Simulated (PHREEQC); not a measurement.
Synthetic water in mg/L, 85 °C, pH 5.75, pe 11.2: Na 0.0777; K 0.106; Ca 0.0567; Mg 0.0487; Cl 0.112; S(6) as SO4 0.183; Alkalinity as HCO3 0.356; Sr 0.00134; Zn 0.000122; B 0.000372; Ba 0.000227.

Na is adjusted to close the charge balance.
Valence states are taken as typed.

Equilibrium calculation in PHREEQC: ion-association model, wateq4f.dat.

Each row changes one thing in this solution. No solid was allowed to form.

| case | ionic strength (mol/kgw) | CO2 (mol/kgw) | HCO3- (mol/kgw) | MgSO4 (mol/kgw) | HSO4- (mol/kgw) | CaSO4 (mol/kgw) | SI of Barite (BaSO4) | SI of Zincite(c) (ZnO) |
|---|---|---|---|---|---|---|---|---|
| as made | 1.99e-5 | 3.00e-5 | 7.45e-6 | 3.07e-9 | 1.53e-9 | 8.15e-10 | -5.00 | -5.71 |
| S(6) from 0.183 to 0.0915 mg/L | 1.71e-5 | 3.00e-5 | 7.45e-6 | 1.54e-9 | [?] | 4.09e-10 | -5.30 | -5.71 |
| Cl from 0.112 to 0.336 mg/L | 2.62e-5 | 3.00e-5 | 7.45e-6 | 3.05e-9 | 1.52e-9 | 8.09e-10 | -5.00 | -5.71 |
| pH from 5.75 to 5.5 at the same alkalinity | 2.13e-5 | 6.38e-5 | [?] | 3.07e-9 | 2.71e-9 | 8.13e-10 | -5.00 | [?] |
| all concentrations times 2 at the same typed pH | 3.80e-5 | [?] | 1.33e-5 | 1.20e-8 | 3.03e-9 | 3.18e-9 | -4.41 | [?] |

Q: What belongs in the gaps?

A: 
- S(6) from 0.183 to 0.0915 mg/L, HSO4- (mol/kgw): 7.64e-10
- pH from 5.75 to 5.5 at the same alkalinity, HCO3- (mol/kgw): 8.92e-6
- pH from 5.75 to 5.5 at the same alkalinity, SI of Zincite(c) (ZnO): -6.20
- all concentrations times 2 at the same typed pH, CO2 (mol/kgw): 5.33e-5
- all concentrations times 2 at the same typed pH, SI of Zincite(c) (ZnO): -5.41

Constants without temperature data keep their 25 °C values here.
